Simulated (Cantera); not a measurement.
Source: NASA polynomial tables (part measured, part estimated), evaluated in Cantera. Values are per mole of reaction as written; species without (g) are pure solids or liquids, kept so even where they would boil at 1 bar.

3 SF₄(g) + Ca(g) = CaS + 2 SF₆(g)

| T (K) | ΔH° (kJ) | ΔS° (J/K) | ΔG° (kJ) | log10 K |
|---|---|---|---|---|
| 848 | -798.4 | -409.0 | -451.5 | 27.81 |
| 873 | [?] | [?] | [?] | [?] |
| 898 | -797.4 | -408.0 | -431.1 | 25.08 |
| 923 | -797.0 | -407.4 | -420.9 | 23.82 |
| 948 | [?] | [?] | [?] | [?] |

Q: What belongs in the gaps?

A: 
- 873, ΔH° (kJ): -797.9
- 873, ΔS° (J/K): -408.5
- 873, ΔG° (kJ): -441.3
- 873, log10 K: 26.40
- 948, ΔH° (kJ): -796.5
- 948, ΔS° (J/K): -406.9
- 948, ΔG° (kJ): -410.7
- 948, log10 K: 22.63
